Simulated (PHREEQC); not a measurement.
Predominance of Ag at 25 °C: total Ag 0.002 mol/kgw, in an inert sodium salt; pH is set by adding NaOH or an inert acid, and the ionic strength runs from 0.0090 to 0.14 mol/kgw over the map. No CO2 enters from the air. The second axis is pe, inside the stability field of water, with full redox equilibrium. Solids allowed: Ag2O, AgMetal. Others were left out.  Each point names the form that holds most of the Ag.

All values are PHREEQC results (ion-association model, wateq4f.dat), not measurements.

Q: Which form predominates at each of these points? (1) pH 1, pe 12.5 (Eh 0.74 V); (2) pH 9, pe 2 (Eh 0.12 V); (3) pH 1, pe 17 (Eh 1.01 V); (4) pH 13, pe -7 (Eh -0.41 V).

A: (1) Ag+; (2) AgMetal (solid); (3) Ag+; (4) AgMetal (solid).

Phases and species missing from the database can't appear, and slow reactions may keep a real system off this map.
